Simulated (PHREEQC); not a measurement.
Copper plating or etch bath: speciation

Consider water at 43 °C with 4.8 mmol/kgw Cu(NO3)2 and 0.18 mmol/kgw HBF4. Closed to the air; pH follows from the charge balance.

Model: ion-association model, wateq4f.dat, run in PHREEQC.

Question: Give the saturation index SI = log(IAP/K) of CuF2:2H2O (CuF2:2H2O), Cu(OH)2 (Cu(OH)2), Cu2(OH)3NO3 (Cu2(OH)3NO3), Tenorite (CuO), before anything precipitates. Which could form?

Answer: CuF2:2H2O -4.72; Cu(OH)2 -3.71; Cu2(OH)3NO3 -5.41; Tenorite -2.69. All of them are undersaturated. (pH 3.41.)

Constants without temperature data keep their 25 °C values here. Real BF4- forms and hydrolyses slowly; the run takes it at equilibrium.

A positive SI says that a solid can form, not how fast.
